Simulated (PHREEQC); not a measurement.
Predominance of Cd at 25 °C: total Cd 2e-05 mol/kgw, in an inert sodium salt; pH is set by adding NaOH or an inert acid, and the ionic strength runs from 0.0011 to 0.53 mol/kgw over the map. No CO2 enters from the air. The second axis is log10 of total C(4) in mol/kgw; Cd is present as Cd, under 0.21 atm of O2. The run lets Cd(OH)2, Otavite precipitate or redissolve, and no other solid.  Each point names the form that holds most of the Cd.

Computed with PHREEQC (ion-association model, wateq4f.dat).

Problem. Which form predominates at each of these points? (1) pH 8, log total C(4) -2.25; (2) pH 9, log total C(4) -2.25; (3) pH 1, log total C(4) -2.67; (4) pH 6, log total C(4) -6.

Solution. (1) Otavite (solid); (2) Otavite (solid); (3) Cd+2; (4) Cd+2.

Phases and species missing from the database can't appear, and slow reactions may keep a real system off this map.
